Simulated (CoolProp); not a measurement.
The fluid at 414.52 K and 6.16 MPa is throttled through a valve to 3.4 MPa with no heat exchange. The same conditions are run with several fluids, on thermodynamics alone (safety and materials aside).

Values from CoolProp's reference Helmholtz-energy equation of state of each fluid (dimethyl carbonate: Zhou 2011; 1-butene: Lemmon 2005; dodecamethylcyclohexasiloxane (D6): Colonna 2008; tetrahydrofuran: Fiedler 2023; isopentane: Lemmon 2006).

```csv
fluid,temperature change (K),final density (kg/m³)
dimethyl carbonate,+0.4,903
1-butene,-5.7,374
dodecamethylcyclohexasiloxane (D6),+0.9,852
tetrahydrofuran,+0.4,746
isopentane,-0.7,477
```
